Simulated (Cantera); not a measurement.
Input: 1 mol Si, 1.2 mol NH3, 15 mol CO, equilibrated at 0.100 bar.

These are equilibrium values from Cantera (NASA tables, ideal gas, pure condensed phases), not measurements of a reactor. Candidate condensed phases: C, C6H6, C7H8, C8H18, H2O, Si, SiC, SiO2, Si2N2O, Si3N4; 151 gas species. Kinetics and transport are ignored. All values below are at 1800 K.

Base state: CO 0.833, H2 0.103, N2 0.0344, SiO 0.0288, H 0.000364, HCN 0.000147, CO2 1.29e-5 (mole fractions); condensed: SiC(s).

**Question.** What changes in the equilibrium state with this change: NH3 from 1.2 to 0.49 mol?

**Answer.** 
| species | before | after |
|---|---|---|
| CO | 0.833 | 0.907 |
| H2 | 0.103 | 0.0458 |
| SiO | 0.0288 | 0.0313 |
| N2 | 0.0344 | 0.0153 |
| HCN | 0.000147 | 6.52e-5 |
| H | 0.000364 | 0.000242 |
| CO2 | 1.29e-5 | 1.53e-5 |
| SiC(s), mol | 0.499 | 0.500 |

**Question.** What changes in the equilibrium state with this change: NH3 from 1.2 to 0.24 mol?

**Answer.** 
```json
[
 {"species": "CO", "before": "0.833", "after": "0.937"},
 {"species": "SiO", "before": "0.0288", "after": "0.0323"},
 {"species": "H2", "before": "0.103", "after": "0.0231"},
 {"species": "N2", "before": "0.0344", "after": "0.00773"},
 {"species": "HCN", "before": "0.000147", "after": "3.30e-5"},
 {"species": "H", "before": "0.000364", "after": "0.000172"},
 {"species": "CO2", "before": "1.29e-5", "after": "1.63e-5"},
 {"species": "SiC(s), mol", "before": "0.499", "after": "0.500"}
]
```
